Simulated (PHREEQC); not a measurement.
Leach liquor (model solution)

Consider water at 25 °C with 0.0024 mol H2SO4, 9e-05 mol FeSO4 and 0.043 mol NiSO4 per kg of water. Closed to the air; pH follows from the charge balance.

All values are PHREEQC results (ion-association model, wateq4f.dat), not measurements.

### Question
Give the saturation index SI = log(IAP/K) of Melanterite (FeSO4:7H2O), Morenosite (NiSO4:7H2O), before anything precipitates. Which could form?

### Answer
Melanterite -4.49; Morenosite -1.69. All of them are undersaturated. (pH 2.70.)
